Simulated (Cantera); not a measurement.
Cantera run:

```python
import numpy as np
import cantera as ct

gas_names = """
    N2 NO2 NO N
""".split()
cond_names = """
    Nb2O5(s) Nb2O5(L) NbO(s) NbO(L) NbO2(I) NbO2(II) NbO2(III) NbO2(L)
""".split()


# ... load() reads the species with a 1 bar reference pressure and builds the phases ...
species = {s.name: s for s in load("nasa_gas.yaml", gas_names) + load("nasa_condensed.yaml", cond_names)}
# Each term lists the table entries of one substance; the one whose range holds T is used.
reactions = {
    '3 N2(g) + 4 Nb2O5 = 8 NbO + 6 NO2(g)':
        [(-3, ['N2']), (-4, ['Nb2O5(s)', 'Nb2O5(L)']), (8, ['NbO(s)', 'NbO(L)']), (6, ['NO2'])],
    'NO(g) + 2 NbO2 = Nb2O5 + N(g)':
        [(-1, ['NO']), (-2, ['NbO2(I)', 'NbO2(II)', 'NbO2(III)', 'NbO2(L)']), (1, ['Nb2O5(s)', 'Nb2O5(L)']), (1, ['N'])],
}


def pick(names, T):
    return next(species[n] for n in names if species[n].thermo.min_temp <= T <= species[n].thermo.max_temp)


results = []
for label, terms in reactions.items():
    print(label)
    print("     T/K   dH/kJ  dS/(J/K)   dG/kJ   log10 K")
    for T in [598, 748, 898, 1048, 1198, 1348, 1498]:
        used = [(nu, pick(names, T)) for nu, names in terms]
        dH = sum(nu * s.thermo.h(T) for nu, s in used) / 1e6
        dS = sum(nu * s.thermo.s(T) for nu, s in used) / 1e3
        dG = dH - T * dS / 1e3
        logK = -dG * 1e6 / (ct.gas_constant * T * np.log(10))
        results.append((label, T, dH, dS, dG, logK, [s.name for _, s in used]))
        print(f"{T:8g} {dH:8.1f} {dS:8.1f} {dG:8.1f} {logK:8.2f}")
```

It prints:

```
3 N2(g) + 4 Nb2O5 = 8 NbO + 6 NO2(g)
     T/K   dH/kJ  dS/(J/K)   dG/kJ   log10 K
     598   4424.1    634.5   4044.7  -353.29
     748   4412.5    617.2   3950.8  -275.89
     898   4401.1    603.3   3859.3  -224.48
    1048   4390.4    592.2   3769.7  -187.89
    1198   4380.5    583.4   3681.6  -160.52
    1348   4371.7    576.5   3594.6  -139.29
    1498   4364.2    571.2   3508.5  -122.34
NO(g) + 2 NbO2 = Nb2O5 + N(g)
     T/K   dH/kJ  dS/(J/K)   dG/kJ   log10 K
     598     74.1    -23.7     88.3    -7.71
     748     75.0    -22.4     91.7    -6.40
     898     74.6    -22.8     95.1    -5.53
    1048     72.9    -24.5     98.6    -4.92
    1198     63.0    -33.5    103.2    -4.50
    1348     62.9    -33.6    108.2    -4.19
    1498     62.9    -33.6    113.3    -3.95
```

Source: NASA polynomial tables (part measured, part estimated), evaluated in Cantera. NbO: taken at fixed stoichiometry. Condensed species are held in their standard states even where they would react or evaporate.
